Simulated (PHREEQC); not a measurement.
Part of a PHREEQC output (ion-association model, phreeqc.dat) (species under 1e-09 mol/kgw left out):

```
Initial solution 1.

-----------------------------Solution composition------------------------------

	Elements           Molality       Moles

	Na                1.200e-01   1.200e-01
	Si                1.300e-03   1.300e-03

----------------------------Description of solution----------------------------

                                       pH  =  12.942      Charge balance
                                       pe  =   4.000
    Specific Conductance (µS/cm,  25°C)  = 24128
                        Density (g/cm³)  =   1.00246
                               Volume (L)  =   1.00242
                        Activity of water  =   0.996
                 Ionic strength (mol/kgw)  =   1.207e-01
                       Mass of water (kg)  =   1.000e+00
                 Total alkalinity (eq/kg)  =   1.200e-01
                       Temperature (°C)  =  25.00
                  Electrical balance (eq)  =  -7.211e-13
 Percent error, 100*(Cat-|An|)/(Cat+|An|)  =  -0.00
                               Iterations  =  11
                                  Total H  = 1.111336e+02
                                  Total O  = 5.562940e+01

----------------------------Distribution of species----------------------------

                                               Log       Log       Log    mole V
   Species          Molality    Activity  Molality  Activity     Gamma  cm³/mol

   OH-             1.180e-01   8.814e-02    -0.928    -1.055    -0.127     -3.68
   H2O             5.551e+01   9.959e-01     1.744    -0.002     0.000     18.07
Na            1.200e-01
   Na+             1.200e-01   9.293e-02    -0.921    -1.032    -0.111     -1.05
Si            1.300e-03
   H2SiO4-2        7.179e-04   2.615e-04    -3.144    -3.583    -0.439     (0)
   H3SiO4-         5.818e-04   4.397e-04    -3.235    -3.357    -0.122     28.27
   H4SiO4          3.317e-07   3.410e-07    -6.479    -6.467     0.012     52.08

------------------------------Saturation indices-------------------------------

  Phase               SI** log IAP   log K(298 K,   1 atm)

  Chalcedony       -2.91     -6.46   -3.55  SiO2
  H2(g)           -33.93    -37.03   -3.10  H2
  H2O(g)           -1.50     -0.00    1.50  H2O
  O2(g)           -15.42    -18.32   -2.89  O2
  Quartz           -2.48     -6.46   -3.98  SiO2
  SiO2(a)          -3.75     -6.46   -2.71  SiO2

**For a gas, SI = log10(fugacity). Fugacity = pressure * phi / 1 atm.
  For ideal gases, phi = 1.
```

What share of the Si does its main species hold, and what mean charge does dissolved Si carry?

H2SiO4-2 holds 55 % of the Si; over all its species the charge per Si is -1.55.

This is a speciation only: nothing precipitates in the calculation. Rows of some solids may be left out of the saturation table. The pe isn't typed and stays at its default of 4, so the indices of metals, sulfur and redox gases mean little.
